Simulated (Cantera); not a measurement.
Feed: 1 mol C2F6, 0.062 mol F2, at 2175 K and 7.50 Torr.

These are equilibrium values from Cantera (NASA tables, ideal gas, pure condensed phases), not measurements of a reactor. Candidate condensed phases: C; 13 gas species. The feed counts by its element totals alone. The tables' values for C2F4 are old estimates; treat these amounts as uncertain. Gases not in the tables: C2F6 and larger saturated fluorocarbons. Rates play no part.

Q: What is the equilibrium state?

A: 
```json
{
 "x(CF4)": "0.533",
 "x(CF2)": "0.307",
 "x(F)": "0.142",
 "x(CF3)": "0.0170",
 "x(CF)": "0.00145",
 "x(C2F4)": "1.21e-5",
 "x(C2F2)": "6.89e-6",
 "n(C(graphite))": "0.211 mol",
 "gas_amount": "2.083 mol"
}
```
